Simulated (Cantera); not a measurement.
Input: 1 mol Ti, 25 mol NH3, 150 mol N2.

Method: chemical equilibrium by Gibbs-energy minimisation in Cantera with the NASA 1993 tables (ideal gas, pure condensed phases). Candidate condensed phases: Ti, TiN; 10 gas species. TiN: taken at fixed stoichiometry. Kinetics and transport are ignored.

Stable condensed phases, one row left out:

```
T in K \ P in Pa
             10     46    220   1000   4600  22000 100000
   2175       A      A      B      B      B      B      B
   2025       B      B      B      B      B      B      B
   1950       B      B      B      B      B      B      B
   1875       B      B      B      B      B      B      B
   1800       B      B      B      B      B      B      B
   1725       B      B      B      B      B      B      B
   1650       B      B      B      B      B      B      B
   1575       B      B      B      B      B      B      B
   1500       B      B      B      B      B      B      B
   1425       B      B      B      B      B      B      B
   1350       B      B      B      B      B      B      B
```

A: gas only; B: TiN.

Question: Give the row for 2100 K.

Answer: 10: gas only; 46: TiN; 220: TiN; 1000: TiN; 4600: TiN; 22000: TiN; 100000: TiN.
